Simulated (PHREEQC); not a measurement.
FeCl3 is added in steps, without added water, to 1 kg of water holding 0.033 mol NiSO4, 0.019 mol NaOH and 8.9e-05 mol NiCl2, at 25 °C. Oxygen alone is held at its pressure in air (log pO2 = -0.68). The system is closed to CO2. Solids allowed: Goethite, Ni(OH)2, Ni4(OH)6SO4, Jarosite-Na, Halite, Mirabilite, Morenosite. Others were left out.

Base run: PHREEQC, ion-association model, wateq4f.dat. Each further column changes one thing. The table gives pH.

```tsv
FeCl3 added (mol)	base	metal-ligand complexes left out	Davies equation for every ion	all activity coefficients set to 1	Debye-Hückel limiting law
0	6.53	6.44	6.53	6.50	6.59
0.002063	6.50	6.42	6.50	6.46	6.57
0.004125	6.48	6.40	6.48	6.42	6.56
0.00825	2.56	2.64	2.58	2.51	…
0.01031	2.23	2.30	2.25	…	2.27
0.01238	2.03	2.10	2.05	1.97	…
0.01444	1.90	1.95	1.91	1.82	1.95
0.01856	1.70	1.74	1.72	1.61	…
0.02063	1.62	1.66	1.64	1.54	1.69
0.02269	1.56	1.59	1.58	…	…
0.02475	1.50	1.53	1.52	1.41	1.58
0.02888	1.40	1.42	1.42	1.31	1.49
0.03094	1.36	1.37	1.38	1.27	1.46
0.033	1.32	1.33	1.35	1.23	1.42
```

Question: Fill in the missing entries.

Answer: 
- 0.00825, Debye-Hückel limiting law: 2.59
- 0.01031, all activity coefficients set to 1: 2.17
- 0.01238, Debye-Hückel limiting law: 2.08
- 0.01856, Debye-Hückel limiting law: 1.76
- 0.02269, all activity coefficients set to 1: 1.47
- 0.02269, Debye-Hückel limiting law: 1.63

The database's Ni(OH)2 is the aged solid; a fresh precipitate is more soluble.
